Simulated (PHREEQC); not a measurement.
A solution holds 0.0099 mol/kgw BaCl2, 0.00014 mol/kgw Na2SO4 and 0.02 mol/kgw NaCl, at 25 °C. Closed to the air; pH follows from the charge balance.

Model: ion-association model, wateq4f.dat, run in PHREEQC.

Problem. The ionic strength comes out as 0.0498 mol/kgw. What activity coefficients do Na+, Ba+2, SO4-2, NaSO4-, Cl- get?

Solution. Na+ 0.82, Ba+2 0.46, SO4-2 0.46, NaSO4- 0.83, Cl- 0.81.

This is a speciation only: nothing precipitates in the calculation. The solution is supersaturated, for example in Barite, so a real one may precipitate; this is no full list. Complexes and solids missing from the database can't appear.
